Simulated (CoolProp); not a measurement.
The fluid at 374.69 K and 19.8 MPa is throttled through a valve to 13.2 MPa with no heat exchange. The same conditions are run with several fluids, on thermodynamics alone (safety and materials aside).

Model: reference Helmholtz-energy equation of state of each fluid (n-undecane: Aleksandrov 2011; R1234ze(Z): Akasaka 2019; the fluoroketone C6F12O (FK-5-1-12): McLinden 2015; acetone: Lemmon 2006; ethylbenzene: Zhou 2012), in CoolProp.

Q: Rank n-undecane, R1234ze(Z), the fluoroketone C6F12O (FK-5-1-12), acetone, ethylbenzene by temperature change (K), highest first.

A: ethylbenzene (+2.5), n-undecane (+2.4), acetone (+1.7), the fluoroketone C6F12O (FK-5-1-12) (+1.5), R1234ze(Z) (+0.5)

```
fluid                                final density (kg/m³)
-----------------------------------  ---------------------
n-undecane                                             691
R1234ze(Z)                                            1070
the fluoroketone C6F12O (FK-5-1-12)                   1460
acetone                                                713
ethylbenzene                                           806
```
